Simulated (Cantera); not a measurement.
Input: 1 mol Si3N4, 0.011 mol CO2, a varied amount of H2, equilibrated at 0.133 bar.

Cantera equilibrium calculation (NASA polynomials, part measured and part estimated; ideal gas, pure solids and liquids). Candidate condensed phases: C, C6H6, C7H8, C8H18, H2O, Si, SiC, SiO2, Si2N2O, Si3N4; 151 gas species. Mutual solubility and eutectic melting of coexisting phases are not modelled. Rates play no part.

Q: What condenses at these points (T in °C, n(H2) in mol): (1277, 560); (1077, 72); (1302, 890); (1252, 280); (1052, 450); (1127, 280)?

A: 
```json
[
 {"T (°C)": "1277", "n(H2) in mol": "560", "condensed phases": "Si + SiC + Si2N2O + Si3N4", "Si condensed (%)": "99.5"},
 {"T (°C)": "1077", "n(H2) in mol": "72", "condensed phases": "SiC + Si2N2O + Si3N4", "Si condensed (%)": "100.0"},
 {"T (°C)": "1302", "n(H2) in mol": "890", "condensed phases": "Si + SiC + Si3N4", "Si condensed (%)": "99.2"},
 {"T (°C)": "1252", "n(H2) in mol": "280", "condensed phases": "Si + SiC + Si2N2O + Si3N4", "Si condensed (%)": "99.9"},
 {"T (°C)": "1052", "n(H2) in mol": "450", "condensed phases": "SiC + Si2N2O + Si3N4", "Si condensed (%)": "100.0"},
 {"T (°C)": "1127", "n(H2) in mol": "280", "condensed phases": "SiC + Si2N2O + Si3N4", "Si condensed (%)": "100.0"}
]
```
